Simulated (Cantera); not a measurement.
Input: 1 mol TEOS, 2.4 mol NO, a varied amount of CO2, equilibrated at 0.0180 bar.

Cantera equilibrium calculation (NASA polynomials, part measured and part estimated; ideal gas, pure solids and liquids). Candidate condensed phases: C, C6H6, C7H8, C8H18, H2O, Si, SiC, SiO2, Si2N2O, Si3N4; 151 gas species. The feed counts by its element totals alone. Mutual solubility and eutectic melting of coexisting phases are not modelled. The tables hold silica as quartz up to 1696 K and as liquid above; real silica turns to tridymite and cristobalite and melts near 1996 K. Kinetics and transport are ignored.

Task: What condenses at these points (T in K, n(CO2) in mol): (1250, 4.1); (1200, 0.85); (1550, 1.2); (1550, 3); (1600, 2.2); (1600, 3); (1350, 1.6)?

Result: 
| T (K) | n(CO2) in mol | condensed phases | Si condensed (%) |
|---|---|---|---|
| 1250 | 4.1 | SiO2 | 100.0 |
| 1200 | 0.85 | C + SiO2 | 100.0 |
| 1550 | 1.2 | SiC + Si2N2O | 96.5 |
| 1550 | 3 | SiO2 + Si2N2O | 89.4 |
| 1600 | 2.2 | Si2N2O | 79.7 |
| 1600 | 3 | SiO2 + Si2N2O | 64.6 |
| 1350 | 1.6 | C + SiO2 + Si2N2O | 100.0 |
